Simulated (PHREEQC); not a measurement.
Part of a PHREEQC output (ion-association model, phreeqc.dat) (species under 1e-09 mol/kgw left out):

```
Initial solution 1.

-----------------------------Solution composition------------------------------

	Elements           Molality       Moles

	Na                1.650e-01   1.650e-01
	S(6)              1.500e-02   1.500e-02

----------------------------Description of solution----------------------------

                                       pH  =  13.136      Charge balance
                                       pe  =   4.000
    Specific Conductance (µS/cm,  20°C)  = 25939
                        Density (g/cm³)  =   1.00841
                               Volume (L)  =   0.99913
                        Activity of water  =   0.995
                 Ionic strength (mol/kgw)  =   1.741e-01
                       Mass of water (kg)  =   1.000e+00
                 Total alkalinity (eq/kg)  =   1.350e-01
                       Temperature (°C)  =  20.00
                           Pressure (atm)  = 50.00
                  Electrical balance (eq)  =  -7.149e-13
 Percent error, 100*(Cat-|An|)/(Cat+|An|)  =  -0.00
                               Iterations  =  11
                                  Total H  = 1.111474e+02
                                  Total O  = 5.570122e+01

----------------------------Distribution of species----------------------------

                                               Log       Log       Log    mole V
   Species          Molality    Activity  Molality  Activity     Gamma  cm³/mol

   OH-             1.350e-01   9.726e-02    -0.870    -1.012    -0.142     -3.54
   H2O             5.551e+01   9.947e-01     1.744    -0.002     0.000     18.01
Na            1.650e-01
   Na+             1.621e-01   1.227e-01    -0.790    -0.911    -0.121     -1.08
   NaSO4-          2.934e-03   2.220e-03    -2.532    -2.654    -0.121     17.01
S(6)          1.500e-02
   SO4-2           1.207e-02   3.753e-03    -1.918    -2.426    -0.507     14.92
   NaSO4-          2.934e-03   2.220e-03    -2.532    -2.654    -0.121     17.01

------------------------------Saturation indices-------------------------------

  Phase               SI** log IAP   log K(293 K,  50 atm)

  H2(g)           -34.31    -37.42   -3.11  H2
  H2O(g)           -1.62     -0.00    1.62  H2O
  O2(g)           -16.34    -19.22   -2.88  O2

**For a gas, SI = log10(fugacity). Fugacity = pressure * phi / 1 atm.
  For ideal gases, phi = 1.
```

Question: What share of the S does its main species hold, and what mean charge does dissolved S carry?

Answer: SO4-2 holds 80 % of the S; over all its species the charge per S is -1.80.

Precipitation was switched off in this run. Under pressure, the constants of complexes without a molar volume in the database are unreliable. Rows of some solids may be left out of the saturation table. The pe isn't typed and stays at its default of 4, so the indices of metals, sulfur and redox gases mean little. Solids without a molar volume get a wrong pressure term in the table.
